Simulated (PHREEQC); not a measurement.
Predominance of Fe at 25 °C: total Fe 0.0003 mol/kgw, Cl 0.00076, in an inert sodium salt; pH is set by adding NaOH or an inert acid, and the ionic strength runs from 0.10 to 0.72 mol/kgw over the map. No CO2 enters from the air. The second axis is log10 of total P in mol/kgw; Fe is present as Fe(3), under 0.21 atm of O2. The run lets Goethite, Strengite precipitate or redissolve, and no other solid.  Each point names the form that holds most of the Fe.

All values are PHREEQC results (ion-association model, wateq4f.dat), not measurements.

```
log total P | pH from 1 to 13 in steps of 1
  -1.2 | c  b  b  b  a  a  a  a  a  a  a  a  a
 -1.53 | c  b  b  b  a  a  a  a  a  a  a  a  a
 -1.87 | c  b  b  a  a  a  a  a  a  a  a  a  a
  -2.2 | c  b  b  a  a  a  a  a  a  a  a  a  a
 -2.53 | c  b  b  a  a  a  a  a  a  a  a  a  a
 -2.87 | c  b  a  a  a  a  a  a  a  a  a  a  a
  -3.2 | c  b  a  a  a  a  a  a  a  a  a  a  a
 -3.53 | c  a  a  a  a  a  a  a  a  a  a  a  a
 -3.87 | d  a  a  a  a  a  a  a  a  a  a  a  a
  -4.2 | d  a  a  a  a  a  a  a  a  a  a  a  a
 -4.53 | d  a  a  a  a  a  a  a  a  a  a  a  a
 -4.87 | d  a  a  a  a  a  a  a  a  a  a  a  a
  -5.2 | d  a  a  a  a  a  a  a  a  a  a  a  a
```

Key: a = Goethite (solid), b = Strengite (solid), c = FeH2PO4+2, d = Fe+3.

Phases and species missing from the database can't appear, and slow reactions may keep a real system off this map. H3PO4, which wateq4f.dat lacks, is added to it with the constant of phreeqc.dat.
